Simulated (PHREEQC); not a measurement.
PHREEQC input (ion-association model, phreeqc.dat):

```
SOLUTION 1
  temp 25
  units mmol/kgw
  pH 7 charge
  S(6) 15
  Cu(2) 15
  Cl 9.1
  Zn 0.6
END
```

Output (species under 1e-12 mol/kgw left out):

```
Initial solution 1.

-----------------------------Solution composition------------------------------

	Elements           Molality       Moles

	Cl                9.100e-03   9.100e-03
	Cu(2)             1.500e-02   1.500e-02
	S(6)              1.500e-02   1.500e-02
	Zn                6.000e-04   6.000e-04

----------------------------Description of solution----------------------------

                                       pH  =   2.315      Charge balance
                                       pe  =   4.000
    Specific Conductance (µS/cm,  25°C)  = 4380
                        Density (g/cm³)  =   0.99965
                               Volume (L)  =   1.00312
                        Activity of water  =   0.999
                 Ionic strength (mol/kgw)  =   4.757e-02
                       Mass of water (kg)  =   1.000e+00
                 Total alkalinity (eq/kg)  =  -7.900e-03
                       Temperature (°C)  =  25.00
                  Electrical balance (eq)  =   5.092e-16
 Percent error, 100*(Cat-|An|)/(Cat+|An|)  =   0.00
                               Iterations  =   9
                                  Total H  = 1.110203e+02
                                  Total O  = 5.556622e+01

----------------------------Distribution of species----------------------------

                                               Log       Log       Log    mole V
   Species          Molality    Activity  Molality  Activity     Gamma  cm³/mol

   H+              5.655e-03   4.839e-03    -2.248    -2.315    -0.068      0.00
   OH-             2.565e-12   2.090e-12   -11.591   -11.680    -0.089     -3.88
   H2O             5.551e+01   9.993e-01     1.744    -0.000     0.000     18.07
Cl            9.100e-03
   Cl-             8.968e-03   7.332e-03    -2.047    -2.135    -0.087     18.25
   CuCl+           1.261e-04   1.033e-04    -3.899    -3.986    -0.086      0.83
   ZnCl+           4.622e-06   3.788e-06    -5.335    -5.422    -0.086    -13.94
   CuCl2           4.023e-07   4.068e-07    -6.395    -6.391     0.005     31.02
   ZnCl2           2.877e-08   2.908e-08    -7.541    -7.536     0.005    102.03
   ZnCl3-          2.920e-10   2.393e-10    -9.535    -9.621    -0.086     16.79
   CuCl3-          1.291e-11   1.058e-11   -10.889   -10.975    -0.086     (0)
   ZnOHCl          9.518e-12   9.623e-12   -11.021   -11.017     0.005     (0)
   ZnCl4-2         1.870e-12   8.793e-13   -11.728   -12.056    -0.328    146.02
Cu(2)         1.500e-02
   Cu+2            1.072e-02   5.234e-03    -1.970    -2.281    -0.311    -26.13
   CuSO4           4.157e-03   4.203e-03    -2.381    -2.376     0.005     13.09
   CuCl+           1.261e-04   1.033e-04    -3.899    -3.986    -0.086      0.83
   CuCl2           4.023e-07   4.068e-07    -6.395    -6.391     0.005     31.02
   CuOH+           1.319e-08   1.081e-08    -7.880    -7.966    -0.086     (0)
   Cu2(OH)2+2      1.109e-10   5.112e-11    -9.955   -10.291    -0.336     (0)
   CuCl3-          1.291e-11   1.058e-11   -10.889   -10.975    -0.086     (0)
   Cu(OH)2         4.613e-12   4.663e-12   -11.336   -11.331     0.005     (0)
S(6)          1.500e-02
   SO4-2           8.398e-03   3.933e-03    -2.076    -2.405    -0.330     15.22
   CuSO4           4.157e-03   4.203e-03    -2.381    -2.376     0.005     13.09
   HSO4-           2.245e-03   1.850e-03    -2.649    -2.733    -0.084     40.45
   ZnSO4           1.750e-04   1.769e-04    -3.757    -3.752     0.005     21.71
   Zn(SO4)2-2      1.226e-05   5.656e-06    -4.911    -5.248    -0.336    -12.09
Zn            6.000e-04
   Zn+2            4.081e-04   1.919e-04    -3.389    -3.717    -0.328    -24.87
   ZnSO4           1.750e-04   1.769e-04    -3.757    -3.752     0.005     21.71
   Zn(SO4)2-2      1.226e-05   5.656e-06    -4.911    -5.248    -0.336    -12.09
   ZnCl+           4.622e-06   3.788e-06    -5.335    -5.422    -0.086    -13.94
   ZnCl2           2.877e-08   2.908e-08    -7.541    -7.536     0.005    102.03
   ZnCl3-          2.920e-10   2.393e-10    -9.535    -9.621    -0.086     16.79
   ZnOH+           5.274e-11   4.346e-11   -10.278   -10.362    -0.084     (0)
   ZnOHCl          9.518e-12   9.623e-12   -11.021   -11.017     0.005     (0)
   ZnCl4-2         1.870e-12   8.793e-13   -11.728   -12.056    -0.328    146.02

------------------------------Saturation indices-------------------------------

  Phase               SI** log IAP   log K(298 K,   1 atm)

  H2(g)           -12.68    -15.78   -3.10  H2
  H2O(g)           -1.50     -0.00    1.50  H2O
  O2(g)           -57.93    -60.82   -2.89  O2
  Zn(OH)2(e)      -10.59      0.91   11.50  Zn(OH)2

**For a gas, SI = log10(fugacity). Fugacity = pressure * phi / 1 atm.
  For ideal gases, phi = 1.
```

Precipitation was switched off in this run. Rows of some solids may be left out of the saturation table. The pe isn't typed and stays at its default of 4, so the indices of metals, sulfur and redox gases mean little.
